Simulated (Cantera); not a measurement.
Cantera with NASA thermochemical tables; ideal gases at 1 bar, condensed phases pure. Values are per mole of reaction as written; species without (g) are pure solids or liquids, kept so even where they would boil at 1 bar. NbO: taken at fixed stoichiometry.

Question: Between 300 and 2048 K, where is each reaction favourable under standard conditions?
- NbO2 + 2 H(g) = NbO + H2O(g)

Answer: 
- NbO2 + 2 H(g) = NbO + H2O(g): ΔG° is -288 kJ at 300 K and -135 kJ at 2048 K; it stays negative (K > 1). ΔH° is -351 kJ and ΔS° -105 J/K at 2048 K.
